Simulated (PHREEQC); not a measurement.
PHREEQC input (ion-association model, wateq4f.dat):

```
SOLUTION 1
  temp 25
  units mol/kgw
  pH 7 charge
  F 0.0022
  Na 0.0022
END
```

Output:

```
Initial solution 1.

-----------------------------Solution composition------------------------------

	Elements           Molality       Moles

	F                 2.200e-03   2.200e-03
	Na                2.200e-03   2.200e-03

----------------------------Description of solution----------------------------

                                       pH  =   7.300      Charge balance
                                       pe  =   4.000
                        Activity of water  =   1.000
                 Ionic strength (mol/kgw)  =   2.198e-03
                       Mass of water (kg)  =   1.000e+00
                 Total alkalinity (eq/kg)  =  -3.210e-16
                       Temperature (°C)  =  25.00
                  Electrical balance (eq)  =  -3.121e-14
 Percent error, 100*(Cat-|An|)/(Cat+|An|)  =  -0.00
                               Iterations  =   3
                                  Total H  = 1.110124e+02
                                  Total O  = 5.550622e+01

----------------------------Distribution of species----------------------------

                                               Log       Log       Log    mole V
   Species          Molality    Activity  Molality  Activity     Gamma  cm³/mol

   OH-             2.105e-07   1.998e-07    -6.677    -6.699    -0.023     (0)
   H+              5.258e-08   5.010e-08    -7.279    -7.300    -0.021      0.00
   H2O             5.551e+01   9.999e-01     1.744    -0.000     0.000     18.07
F             2.200e-03
   F-              2.197e-03   2.086e-03    -2.658    -2.681    -0.023     (0)
   NaF             2.504e-06   2.505e-06    -5.601    -5.601     0.000     (0)
   HF              1.566e-07   1.567e-07    -6.805    -6.805     0.000     (0)
   HF2-            1.321e-09   1.254e-09    -8.879    -8.902    -0.023     (0)
   H2F2            6.395e-14   6.399e-14   -13.194   -13.194     0.000     (0)
H(0)          3.552e-26
   H2              1.776e-26   1.777e-26   -25.751   -25.750     0.000     (0)
Na            2.200e-03
   Na+             2.197e-03   2.087e-03    -2.658    -2.680    -0.022     (0)
   NaF             2.504e-06   2.505e-06    -5.601    -5.601     0.000     (0)
O(0)          0.000e+00
   O2              0.000e+00   0.000e+00   -40.880   -40.879     0.000     (0)

------------------------------Saturation indices-------------------------------

  Phase               SI** log IAP   log K(298 K,   1 atm)

  H2(g)           -22.60    -25.75   -3.15  H2
  H2O(g)           -1.51     -0.00    1.51  H2O
  O2(g)           -37.99    -40.88   -2.89  O2

**For a gas, SI = log10(fugacity). Fugacity = pressure * phi / 1 atm.
  For ideal gases, phi = 1.
```

Precipitation was switched off in this run. Rows of some solids may be left out of the saturation table. The pe isn't typed and stays at its default of 4, so the indices of metals, sulfur and redox gases mean little.
